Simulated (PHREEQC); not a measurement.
PHREEQC input (ion-association model, wateq4f.dat):

```
SOLUTION 1
  temp 25
  units mol/kgw
  pH 7 charge
  B 0.0124
  F 0.0496
  Cu(2) 0.0062
  S(6) 3.5e-05
  Cl 3.7e-05
  Na 3.7e-05
END
```

Output (species under 1e-08 mol/kgw left out):

```
Initial solution 1.

-----------------------------Solution composition------------------------------

	Elements           Molality       Moles

	B                 1.240e-02   1.240e-02
	Cl                3.700e-05   3.700e-05
	Cu(2)             6.200e-03   6.200e-03
	F                 4.960e-02   4.960e-02
	Na                3.700e-05   3.700e-05
	S(6)              3.500e-05   3.500e-05

----------------------------Description of solution----------------------------

                                       pH  =   2.903      Charge balance
                                       pe  =   4.000
                        Activity of water  =   1.000
                 Ionic strength (mol/kgw)  =   1.972e-02
                       Mass of water (kg)  =   1.000e+00
                 Total alkalinity (eq/kg)  =  -3.727e-02
                       Temperature (°C)  =  25.00
                  Electrical balance (eq)  =   1.040e-14
 Percent error, 100*(Cat-|An|)/(Cat+|An|)  =   0.00
                               Iterations  =   8
                                  Total H  = 1.110231e+02
                                  Total O  = 5.551167e+01

----------------------------Distribution of species----------------------------

                                               Log       Log       Log    mole V
   Species          Molality    Activity  Molality  Activity     Gamma  cm³/mol

   H+              1.406e-03   1.251e-03    -2.852    -2.903    -0.051      0.00
   H2O             5.551e+01   9.996e-01     1.744    -0.000     0.000     18.07
B             1.240e-02
   BF4-            9.893e-03   8.533e-03    -2.005    -2.069    -0.064     (0)
   H3BO3           1.239e-03   1.244e-03    -2.907    -2.905     0.002     (0)
   BF3OH-          9.374e-04   8.085e-04    -3.028    -3.092    -0.064     (0)
   BF2(OH)2-       3.300e-04   2.846e-04    -3.481    -3.546    -0.064     (0)
   BF(OH)3-        1.189e-06   1.025e-06    -5.925    -5.989    -0.064     (0)
Cl            3.700e-05
   Cl-             3.665e-05   3.182e-05    -4.436    -4.497    -0.061     (0)
   CuCl+           3.543e-07   3.082e-07    -6.451    -6.511    -0.060     (0)
Cu(2)         6.200e-03
   Cu+2            6.034e-03   3.599e-03    -2.219    -2.444    -0.224     (0)
   CuF+            1.556e-04   1.356e-04    -3.808    -3.868    -0.060     (0)
   CuSO4           9.910e-06   9.955e-06    -5.004    -5.002     0.002     (0)
   CuCl+           3.543e-07   3.082e-07    -6.451    -6.511    -0.060     (0)
   CuOH+           3.305e-08   2.875e-08    -7.481    -7.541    -0.060     (0)
F             4.960e-02
   BF4-            9.893e-03   8.533e-03    -2.005    -2.069    -0.064     (0)
   HF              3.866e-03   3.884e-03    -2.413    -2.411     0.002     (0)
   F-              2.385e-03   2.070e-03    -2.622    -2.684    -0.062     (0)
   BF3OH-          9.374e-04   8.085e-04    -3.028    -3.092    -0.064     (0)
   BF2(OH)2-       3.300e-04   2.846e-04    -3.481    -3.546    -0.064     (0)
   CuF+            1.556e-04   1.356e-04    -3.808    -3.868    -0.060     (0)
   H2F2            3.912e-05   3.930e-05    -4.408    -4.406     0.002     (0)
   HF2-            3.554e-05   3.084e-05    -4.449    -4.511    -0.062     (0)
   BF(OH)3-        1.189e-06   1.025e-06    -5.925    -5.989    -0.064     (0)
   NaF             3.825e-08   3.843e-08    -7.417    -7.415     0.002     (0)
Na            3.700e-05
   Na+             3.696e-05   3.227e-05    -4.432    -4.491    -0.059     (0)
   NaF             3.825e-08   3.843e-08    -7.417    -7.415     0.002     (0)
S(6)          3.500e-05
   SO4-2           2.320e-05   1.355e-05    -4.635    -4.868    -0.234     (0)
   CuSO4           9.910e-06   9.955e-06    -5.004    -5.002     0.002     (0)
   HSO4-           1.889e-06   1.648e-06    -5.724    -5.783    -0.059     (0)

------------------------------Saturation indices-------------------------------

  Phase               SI** log IAP   log K(298 K,   1 atm)

  Antlerite        -8.88     -0.59    8.29  Cu3(OH)4SO4
  Atacamite        -8.02     -0.68    7.34  Cu2(OH)3Cl
  Brochantite     -12.57      2.77   15.34  Cu4(OH)6SO4
  Chalcanthite     -4.67     -7.31   -2.64  CuSO4:5H2O
  Cu(OH)2          -5.28      3.36    8.64  Cu(OH)2
  CuF2             -7.19     -7.81   -0.62  CuF2
  CuF2:2H2O        -3.26     -7.81   -4.55  CuF2:2H2O
  CuOCuSO4        -15.48     -3.95   11.53  CuO:CuSO4
  CuSO4           -10.32     -7.31    3.01  CuSO4
  H2(g)           -13.81    -16.96   -3.15  H2
  H2O(g)           -1.51     -0.00    1.51  H2O
  Halite          -10.57     -8.99    1.58  NaCl
  Langite         -14.02      2.77   16.79  Cu4(OH)6SO4:H2O
  Melanothallite  -15.17    -11.44    3.73  CuCl2
  Mirabilite      -12.74    -13.85   -1.11  Na2SO4:10H2O
  O2(g)           -55.58    -58.47   -2.89  O2
  Tenorite         -4.26      3.36    7.62  CuO
  Thenardite      -13.67    -13.85   -0.18  Na2SO4

**For a gas, SI = log10(fugacity). Fugacity = pressure * phi / 1 atm.
  For ideal gases, phi = 1.
```

This is a speciation only: nothing precipitates in the calculation. Real BF4- forms and hydrolyses slowly; the run takes it at equilibrium. Rows of some solids may be left out of the saturation table. The pe isn't typed and stays at its default of 4, so the indices of metals, sulfur and redox gases mean little.
